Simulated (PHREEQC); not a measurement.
A solution holds 0.0046 mol NH4HF2, 0.00011 mol H2SiF6, 0.025 mol HBF4 and 4.3e-05 mol HCl per kg of water, at 25 °C. Closed to the air; pH follows from the charge balance.

Model: ion-association model, phreeqc.dat, run in PHREEQC.

Problem. Give the saturation index SI = log(IAP/K) of Chalcedony (SiO2), SiO2(a) (SiO2), Quartz (SiO2), before anything precipitates. Which could form?

Solution. Chalcedony -3.68; SiO2(a) -4.52; Quartz -3.25. All of them are undersaturated. (pH 1.74.)

SiF6-2 is the database's only silicon fluoride. Real BF4- forms and hydrolyses slowly; the run takes it at equilibrium.
